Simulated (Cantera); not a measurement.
A Cantera script and what it prints.

```python
import numpy as np
import cantera as ct

gas_names = """
    C CF CF2 CF3 CF4 CH CHF3 CH2 CH2F2 CH3 CH3F CH4 C2 C2F2 C2F4 C2H C2HF C2H2,acetylene C2H2,vinylidene
    C2H3,vinyl C2H4 C2H5 C2H6 C3 C3H3,propargyl C3H4,allene C3H4,propyne C3H4,cyclo- C3H5,allyl
    C3H6,propylene C3H6,cyclo- C3H7,n-propyl C3H7,i-propyl C3H8 C4 C4H2 C4H4,1,3-cyclo- C4H6,butadiene
    C4H6,2-butyne C4H6,cyclo- C4H8,1-butene C4H8,cis2-buten C4H8,tr2-butene C4H8,isobutene C4H8,cyclo-
    C4H9,n-butyl C4H9,i-butyl C4H9,s-butyl C4H9,t-butyl C4H10,isobutane C4H10,n-butane C5 C5H6,1,3cyclo-
    C5H8,cyclo- C5H10,1-pentene C5H10,cyclo- C5H11,pentyl C5H11,t-pentyl C5H12,n-pentane C5H12,i-pentane
    CH3C(CH3)2CH3 C6H2 C6H5,phenyl C6H6 C6H10,cyclo- C6H12,1-hexene C6H12,cyclo- C6H13,n-hexyl
    C7H7,benzyl C7H8 C7H14,1-heptene C7H15,n-heptyl C7H16,n-heptane C8H8,styrene C8H10,ethylbenz
    C8H16,1-octene C8H17,n-octyl C8H18,isooctane C8H18,n-octane C9H19,n-nonyl C10H8,naphthale
    C10H21,n-decyl C12H9,o-bipheny C12H10,bipheny F F2 H HF H2 H2F2 H3F3 H4F4 H5F5 H6F6 H7F7
""".split()
cond_names = """
    C(gr) C6H6(L) C7H8(L) C8H18(L),n-octa
""".split()


def load(file, names, dense=False):
    # The tables refer to 1 bar. Condensed volumes are neglected.
    table = {s.name: s for s in ct.Species.list_from_file(file)}
    out = []
    for n in names:
        d = dict(table[n].input_data)
        d["thermo"] = dict(d["thermo"], **{"reference-pressure": 1e5})
        if dense:
            d["equation-of-state"] = {"model": "constant-volume", "density": "1e6 g/cm^3"}
        out.append(ct.Species.from_dict(d))
    return out


gas = ct.Solution(thermo="ideal-gas", species=load("nasa_gas.yaml", gas_names))
cond = {s.name: ct.Solution(thermo="fixed-stoichiometry", species=[s], name=s.name)
        for s in load("nasa_condensed.yaml", cond_names, dense=True)}
atoms = {
    'CHF3': {'C': 1, 'H': 1, 'F': 3},
    'F2': {'F': 2},
}
top_T = {'C(gr)': 4500}  # K; cautious upper limits of use, not melting points


def equilibrate(T, P, feed):
    n = {}
    for name, mol in feed.items():
        for a, k in atoms[name].items():
            n[a] = n.get(a, 0.0) + k * mol
    gas.TPX = T, P, n
    mass = sum(n.values()) * gas.mean_molecular_weight
    gas.equilibrate("TP")
    valid = [c for c in cond.values() if c.min_temp <= T <= top_T.get(c.name, c.max_temp)]
    mix = ct.Mixture([(gas, mass / gas.mean_molecular_weight)] + [(c, 0.0) for c in valid])
    mix.T, mix.P = T, P
    mix.equilibrate("TP", solver="gibbs", rtol=1e-10, max_steps=50000)
    return mix


results = []
feed = {'CHF3': 1, 'F2': 0.014}  # mol
P = 13332.2  # Pa
for T in [2425, 2500, 2575, 2650, 2725, 2800, 2875, 2950, 3025, 3100, 3175, 3250, 3325]:
    mix = equilibrate(T, P, feed)
    results.append((T, P, feed, dict(zip(mix.species_names, mix.species_moles))))

top = {s: max(r[3][s] / sum(r[3][g] for g in gas_names) for r in results) for s in gas_names}
cols = sorted((s for s in top if top[s] > 1e-06), key=lambda s: -top[s])[:5]
seen = [c for c in cond_names if any(r[3].get(c, 0) > 1e-12 for r in results)]
print("log10 of partial pressures in bar; condensed amounts in mol")
print(f"{'T/K':>10s}" + "".join(f"{s[:9]:>10s}" for s in cols + seen))
for T, P, feed, n in results:
    ng = sum(n[g] for g in gas_names)
    print(f"{T:10.4g}" + "".join(f"{np.log10(max(n[s] / ng * P / 1e5, 1e-99)):10.3f}" for s in cols)
          + "".join(f"{n.get(c, 0):10.4g}" for c in seen))
```

Result:

```
log10 of partial pressures in bar; condensed amounts in mol
       T/K        HF         F       CF2       CF4        CF     C(gr)
      2425    -1.137    -1.925    -1.560    -1.721    -3.515    0.3365
      2500    -1.165    -1.767    -1.478    -1.906    -3.253       0.3
      2575    -1.193    -1.635    -1.436    -2.152    -3.024    0.2804
      2650    -1.218    -1.528    -1.431    -2.454    -2.826    0.2857
      2725    -1.239    -1.442    -1.458    -2.798    -2.654    0.3138
      2800    -1.257    -1.373    -1.506    -3.172    -2.504    0.3556
      2875    -1.274    -1.316    -1.573    -3.566    -2.371    0.4013
      2950    -1.289    -1.272    -1.654    -3.975    -2.255    0.4418
      3025    -1.304    -1.238    -1.747    -4.397    -2.152    0.4672
      3100    -1.319    -1.214    -1.853    -4.830    -2.063    0.4644
      3175    -1.335    -1.199    -1.971    -5.278    -1.987    0.4119
      3250    -1.355    -1.194    -2.102    -5.741    -1.924    0.2704
      3325    -1.381    -1.198    -2.253    -6.227    -1.881         0
```

These are equilibrium values from Cantera (NASA tables, ideal gas, pure condensed phases), not measurements of a reactor. The tables' values for C2F4 are old estimates; treat these amounts as uncertain. Gases not in the tables: C2F6 and larger saturated fluorocarbons.
